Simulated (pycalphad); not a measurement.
An equivalent pycalphad script:

```python
from pycalphad import Database, equilibrium, calculate, variables as v
import numpy as np
db = Database('COST507.tdb')
comps = ['AL', 'SI', 'C', 'VA']
phases = ['AL4C3', 'AL4SIC4', 'AL8SIC7', 'CSI', 'DIAMOND_A4', 'FCC_A1', 'GRAPHITE', 'LIQUID']
eq = equilibrium(db, comps, phases, {v.X('SI'): 0.0126, v.X('C'): 0.0459, v.T: np.arange(1850, 499, -75), v.P: 101325, v.N: 1}, output=['HM', 'SM'])
```

CALPHAD calculation (pycalphad, COST 507 light-alloy database (1999)), 1 atm. The data set is of 1999 and partly superseded. Phase fractions are per mole of atoms.

Results at three of the temperatures:

```
T = 1850.00 K, P = 101325 Pa, N = 1 mol of atoms
G = -113171 J/mol, H = 53910 J/mol, S = 90.31 J/(mol K)  (SER reference)
chemical potentials (J/mol): Al -114707, Si -161140, C -68500
phase             fraction      x(Al)      x(Si)       x(C)
LIQUID              0.9041     0.9808     0.0139     0.0053
AL4C3               0.0959     0.5707   0.000688     0.4286
```

```
T = 1625.00 K, P = 101325 Pa, N = 1 mol of atoms
G = -93384 J/mol, H = 45814 J/mol, S = 85.66 J/(mol K)  (SER reference)
chemical potentials (J/mol): Al -94096, Si -132424, C -68059
phase             fraction      x(Al)      x(Si)       x(C)
LIQUID              0.8941     0.9854     0.0140   0.000559
AL4C3               0.1059     0.5708   0.000612     0.4286
```

```
T = 1100.00 K, P = 101325 Pa, N = 1 mol of atoms
G = -51428 J/mol, H = 29370 J/mol, S = 73.45 J/(mol K)  (SER reference)
chemical potentials (J/mol): Al -50322, Si -68902, C -69310
phase             fraction      x(Al)      x(Si)       x(C)
LIQUID              0.8929     0.9859     0.0141   8.36e-08
AL4C3               0.1071     0.5710   0.000415     0.4286
```

Changes of the phase set, refined by bisection:

| T (°C) | phases above | phases below |
|---|---|---|
| 719.1 | AL4C3 + LIQUID | AL4C3 + AL8SIC7 + LIQUID |
| 654.6 | AL4C3 + AL8SIC7 + LIQUID | AL8SIC7 + FCC_A1 + LIQUID |
| 620.9 | AL8SIC7 + FCC_A1 + LIQUID | AL8SIC7 + FCC_A1 |
| 534.0 | AL8SIC7 + FCC_A1 | AL4SIC4 + AL8SIC7 + FCC_A1 |
| 424.2 | AL4SIC4 + AL8SIC7 + FCC_A1 | AL8SIC7 + DIAMOND_A4 + FCC_A1 |

Database names, with the compositions (at.%) that they take in these runs: AL4C3: Al 57 C 43; AL8SIC7: Al 50 C 44 Si 6; AL4SIC4: Al 44 C 44 Si 11. FCC_A1 is fcc; DIAMOND_A4 is diamond (Si).
